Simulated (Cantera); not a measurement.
A perfectly stirred reactor is fed with 3.95 % C2H6, 17.5 % O2, 78.6 % N2, at 1130 Torr; it is adiabatic with a 673 K inlet, and is followed from long to short residence time, starting on the burning branch (τ in s: 0.41, 0.14, 0.051, 0.018, 0.0064, 0.0023, 0.0008, 0.00029, 0.0001, 3.6e-05, 1.3e-05, 4.5e-06).

Detailed kinetics in Cantera: GRI-Mech 3.0 (53 species, 325 reactions).

Predict: blow-out, bracketed by the residence times tried; x(C2H6) at τ = 0.410 s; x(O2) at τ = 0.410 s; x(HCN) at τ = 0.410 s; x(CH2O) at τ = 0.410 s; x(HO2) at τ = 0.410 s; x(C2H6) at τ = 0.800 ms; x(O2) at τ = 0.800 ms; x(HCN) at τ = 0.800 ms; x(CH2O) at τ = 0.800 ms; x(HO2) at τ = 0.800 ms.


| Quantity | Value |
|---|---|
| blow-out, bracketed by the residence times tried | burning at 0.100 ms, out at 36.0 µs |
| x(C2H6) at τ = 0.410 s | 6.06e-8 |
| x(O2) at τ = 0.410 s | 0.0352 |
| x(HCN) at τ = 0.410 s | 4.67e-8 |
| x(CH2O) at τ = 0.410 s | 8.20e-8 |
| x(HO2) at τ = 0.410 s | 1.45e-6 |
| x(C2H6) at τ = 0.800 ms | 1.35e-5 |
| x(O2) at τ = 0.800 ms | 0.0410 |
| x(HCN) at τ = 0.800 ms | 1.98e-7 |
| x(CH2O) at τ = 0.800 ms | 1.03e-5 |
| x(HO2) at τ = 0.800 ms | 8.36e-6 |
